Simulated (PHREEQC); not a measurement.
Part of a PHREEQC output (ion-association model, wateq4f.dat) (species under 1e-09 mol/kgw left out):

```
Initial solution 1.

-----------------------------Solution composition------------------------------

	Elements           Molality       Moles

	B                 1.700e-04   1.700e-04
	F                 3.318e-03   3.318e-03
	N(-3)             1.100e-03   1.100e-03
	Si                7.300e-05   7.300e-05

----------------------------Description of solution----------------------------

                                       pH  =   3.368      Charge balance
                                       pe  =   4.000
                        Activity of water  =   1.000
                 Ionic strength (mol/kgw)  =   1.550e-03
                       Mass of water (kg)  =   1.000e+00
                 Total alkalinity (eq/kg)  =  -2.218e-03
                       Temperature (°C)  =  57.00
                  Electrical balance (eq)  =  -6.734e-16
 Percent error, 100*(Cat-|An|)/(Cat+|An|)  =  -0.00
                               Iterations  =  11
                                  Total H  = 1.110198e+02
                                  Total O  = 5.550697e+01

----------------------------Distribution of species----------------------------

                                               Log       Log       Log    mole V
   Species          Molality    Activity  Molality  Activity     Gamma  cm³/mol

   H+              4.477e-04   4.285e-04    -3.349    -3.368    -0.019      0.00
   H2O             5.551e+01   9.999e-01     1.744    -0.000     0.000     18.30
B             1.700e-04
   H3BO3           1.512e-04   1.513e-04    -3.820    -3.820     0.000     (0)
   BF2(OH)2-       7.867e-06   7.501e-06    -5.104    -5.125    -0.021     (0)
   BF4-            7.620e-06   7.266e-06    -5.118    -5.139    -0.021     (0)
   BF3OH-          3.143e-06   2.997e-06    -5.503    -5.523    -0.021     (0)
   BF(OH)3-        1.234e-07   1.176e-07    -6.909    -6.930    -0.021     (0)
F             3.318e-03
   HF              1.707e-03   1.707e-03    -2.768    -2.768     0.000     (0)
   F-              1.512e-03   1.443e-03    -2.820    -2.841    -0.020     (0)
   HF2-            1.132e-05   1.080e-05    -4.946    -4.966    -0.020     (0)
   BF2(OH)2-       7.867e-06   7.501e-06    -5.104    -5.125    -0.021     (0)
   BF4-            7.620e-06   7.266e-06    -5.118    -5.139    -0.021     (0)
   BF3OH-          3.143e-06   2.997e-06    -5.503    -5.523    -0.021     (0)
   SiF6-2          2.722e-06   2.263e-06    -5.565    -5.645    -0.080     (0)
   H2F2            2.239e-06   2.240e-06    -5.650    -5.650     0.000     (0)
   BF(OH)3-        1.234e-07   1.176e-07    -6.909    -6.930    -0.021     (0)
N(-3)         1.100e-03
   NH4+            1.100e-03   1.050e-03    -2.959    -2.979    -0.020     (0)
   NH3             1.066e-08   1.066e-08    -7.972    -7.972     0.000     (0)
Si            7.300e-05
   H4SiO4          7.028e-05   7.030e-05    -4.153    -4.153     0.000     (0)
   SiF6-2          2.722e-06   2.263e-06    -5.565    -5.645    -0.080     (0)

------------------------------Saturation indices-------------------------------

  Phase               SI** log IAP   log K(330 K,   1 atm)

  Chalcedony       -0.94     -4.15   -3.22  SiO2
  Cristobalite     -0.96     -4.15   -3.20  SiO2
  H2(g)           -14.74    -18.01   -3.27  H2
  H2O(g)           -0.76     -0.00    0.76  H2O
  NH3(g)           -9.16     -7.97    1.19  NH3
  O2(g)           -43.98    -47.03   -3.06  O2
  Quartz           -0.60     -4.15   -3.55  SiO2
  Silicagel        -1.45     -4.15   -2.70  SiO2
  SiO2(a)          -1.68     -4.15   -2.47  SiO2

**For a gas, SI = log10(fugacity). Fugacity = pressure * phi / 1 atm.
  For ideal gases, phi = 1.
```

### Question
What share of the B does its main species hold, and what mean charge does dissolved B carry?

### Answer
H3BO3 holds 89 % of the B; over all its species the charge per B is -0.11.

This is a speciation only: nothing precipitates in the calculation. Away from 25 °C the constants follow the database's enthalpies or fits; those with neither stay at their 25 °C values. SiF6-2 is the database's only silicon fluoride. Real BF4- forms and hydrolyses slowly; the run takes it at equilibrium. Rows of some solids may be left out of the saturation table. The pe isn't typed and stays at its default of 4, so the indices of metals, sulfur and redox gases mean little. Solids whose constants lack an enthalpy keep their 25 °C log K in the table.
